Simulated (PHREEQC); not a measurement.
Part of a PHREEQC output (ion-association model, phreeqc.dat) (species under 1e-09 mol/kgw left out):

```
Initial solution 1.

-----------------------------Solution composition------------------------------

	Elements           Molality       Moles

	Na                1.300e-03   1.300e-03
	P                 2.500e-02   2.500e-02
	S(6)              6.500e-04   6.500e-04

----------------------------Description of solution----------------------------

                                       pH  =   2.030      Charge balance
                                       pe  =   4.000
    Specific Conductance (µS/cm,  34°C)  = 4565
                        Density (g/cm³)  =   0.99585
                               Volume (L)  =   1.00672
                        Activity of water  =   0.999
                 Ionic strength (mol/kgw)  =   1.195e-02
                       Mass of water (kg)  =   1.000e+00
                 Total alkalinity (eq/kg)  =  -2.500e-02
                       Temperature (°C)  =  34.00
                  Electrical balance (eq)  =  -2.402e-11
 Percent error, 100*(Cat-|An|)/(Cat+|An|)  =  -0.00
                               Iterations  =  10
                                  Total H  = 1.110874e+02
                                  Total O  = 5.560882e+01

----------------------------Distribution of species----------------------------

                                               Log       Log       Log    mole V
   Species          Molality    Activity  Molality  Activity     Gamma  cm³/mol

   H+              1.029e-02   9.328e-03    -1.987    -2.030    -0.043      0.00
   H2O             5.551e+01   9.994e-01     1.744    -0.000     0.000     18.12
Na            1.300e-03
   Na+             1.298e-03   1.161e-03    -2.887    -2.935    -0.048     -0.95
   NaSO4-          1.588e-06   1.424e-06    -5.799    -5.847    -0.047     14.06
P             2.500e-02
   H3PO4           1.442e-02   1.446e-02    -1.841    -1.840     0.001     47.84
   H2PO4-          1.058e-02   9.487e-03    -1.975    -2.023    -0.047     33.08
   HPO4-2          1.032e-07   6.631e-08    -6.986    -7.178    -0.192      6.67
S(6)          6.500e-04
   SO4-2           3.604e-04   2.314e-04    -3.443    -3.636    -0.192     15.73
   HSO4-           2.880e-04   2.571e-04    -3.541    -3.590    -0.049     40.85
   NaSO4-          1.588e-06   1.424e-06    -5.799    -5.847    -0.047     14.06

------------------------------Saturation indices-------------------------------

  Phase               SI** log IAP   log K(307 K,   1 atm)

  H2(g)           -12.13    -15.25   -3.12  H2
  H2O(g)           -1.28     -0.00    1.28  H2O
  O2(g)           -56.11    -59.06   -2.95  O2

**For a gas, SI = log10(fugacity). Fugacity = pressure * phi / 1 atm.
  For ideal gases, phi = 1.
```

Q: What share of the S does its main species hold, and what mean charge does dissolved S carry?

A: SO4-2 holds 55 % of the S; over all its species the charge per S is -1.55.

Precipitation was switched off in this run. Rows of some solids may be left out of the saturation table. The pe isn't typed and stays at its default of 4, so the indices of metals, sulfur and redox gases mean little. Solids whose constants lack an enthalpy keep their 25 °C log K in the table.
